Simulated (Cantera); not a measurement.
Feed: 1 mol CHF3, 0.014 mol F2, equilibrated at 1875 °C and 1700 Pa.

Method: chemical equilibrium by Gibbs-energy minimisation in Cantera with the NASA 1993 tables (ideal gas, pure condensed phases). Candidate condensed phases: C, C6H6, C7H8, C8H18; 95 gas species. Gases not in the tables: C2F6 and larger saturated fluorocarbons. The numbers say what is thermodynamically allowed, not how fast it happens.

Base state: HF 0.591, CF4 0.217, CF2 0.124, F 0.0610, CF3 0.00648, CF 0.000558 (mole fractions); condensed: C(graphite).

Question: What changes in the equilibrium state with this change: temperature from 1875 °C to 502 °C?

Answer: 
```tsv
species	before	after
HF	0.591	0.664
CF4	0.217	0.336
CF2	0.124	<1e-9
F	0.0610	<1e-9
CF3	0.00648	<1e-9
CF	0.000558	<1e-9
C(graphite), mol	0.410	0.493
```
Condensed phases not in the tables: fluorocarbon polymer.
